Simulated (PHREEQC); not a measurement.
Model water analysis in mg/kgw, 25 °C, pH 6.6, pe 8.3: Na 2.38; K 0.0206; Ca 11.1; Mg 0.616; Cl 2.42; S(6) as SO4 21.7; Alkalinity as HCO3 12.6; Br 0.121; Ba 0.456; Si as SiO2 0.00824; N(5) as NO3 0.464.

Na is adjusted to close the charge balance.
Valence states are taken as typed.

Equilibrium calculation in PHREEQC: ion-association model, phreeqc.dat.

This is a speciation only: nothing precipitates in the calculation.

### Question
Order these C species by the share of C that they hold, largest first: HCO3-, CO2, CaHCO3+.

### Answer
HCO3- (65 %), CO2 (35 %), CaHCO3+ (0.19 %)

The pH is 6.60 and the ionic strength 0.00123 mol/kgw. The solution is supersaturated, for example in Barite, so a real one may precipitate; this is no full list. Species that the database lacks are ignored.
